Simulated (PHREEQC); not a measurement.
0.025 g of hydrous ferric oxide (600 m²/g; 0.2 weak and 0.005 strong sites per Fe, Dzombak-Morel constants, diffuse double layer) in 1 kg of water with 0.1 mol/kgw of an inert sodium salt and 8.2e-06 mol CdCl2, 1.9e-06 mol CuCl2 and 9.6e-07 mol NaH2PO4, at 25 °C; the pH is set by adding NaOH or the inert anion's acid. Oxygen is held at 0.21 atm. No CO2 enters from the air. Precipitation was switched off in this run.

The numbers come from PHREEQC with the ion-association model, wateq4f.dat.

| pH | Cd sorbed (%) | Cu sorbed (%) | P sorbed (%) | surface charge σ (C/m²) | surface potential ψ (mV) |
|---|---|---|---|---|---|
| 4 | 0.0 | 0.2 | 99.9 | 0.312 | 145 |
| 5 | 0.0 | 12.4 | 100.0 | 0.209 | 125 |
| 6 | 0.8 | 78.9 | 99.9 | 0.110 | 93 |
| 7 | 11.5 | 98.3 | 99.5 | 0.046 | 54 |
| 8 | 58.2 | 97.8 | 91.8 | 0.010 | 14 |
| 9 | 97.8 | 94.5 | 29.1 | -0.019 | -25 |
| 10 | 99.9 | 88.4 | 1.1 | -0.066 | -69 |
| 11 | 100.0 | 65.8 | 0.0 | -0.142 | -105 |
| 12 | 99.5 | 11.2 | 0.0 | -0.229 | -126 |

Species that the database lacks are ignored. H3PO4, which wateq4f.dat lacks, is added to it with the constant of phreeqc.dat. The database has no phosphate complexes of Cu, Cd. The database's constant for dissolved Cu(OH)2 is higher than later reviews accept.
